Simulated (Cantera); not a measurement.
Predominance diagram of Zr at 1400 K against the partial pressures of O2 and N2 (log10, bar). Standard-state values (1 bar) from the NASA 1993 polynomials, evaluated with Cantera. Candidates: Zr(β), ZrN(s), ZrO2(monoclinic). Only these pure phases compete in this equilibrium. ZrN: taken at fixed stoichiometry.

```
log p(N2) \ log p(O2)
        columns: -31, -29.3, -27.6, -25.8, -24.1, -22.4, -20.7, -18.9, -17.2, -15.5, -13.8, -12.1, -10.3, -8.6, -6.9, -5.2, -3.4, -1.7, 0
      0  A A A A A A B B B B B B B B B B B B B
   -1.1  A A A A A B B B B B B B B B B B B B B
   -2.2  A A A A A B B B B B B B B B B B B B B
   -3.2  A A A A A B B B B B B B B B B B B B B
   -4.3  A A A A B B B B B B B B B B B B B B B
   -5.4  A A A A B B B B B B B B B B B B B B B
   -6.5  A A A A B B B B B B B B B B B B B B B
   -7.6  A A A B B B B B B B B B B B B B B B B
   -8.7  A A A B B B B B B B B B B B B B B B B
   -9.8  A A A B B B B B B B B B B B B B B B B
  -10.8  A A B B B B B B B B B B B B B B B B B
  -11.9  A A B B B B B B B B B B B B B B B B B
    -13  A A B B B B B B B B B B B B B B B B B
```

A: ZrN(s); B: ZrO2(monoclinic).
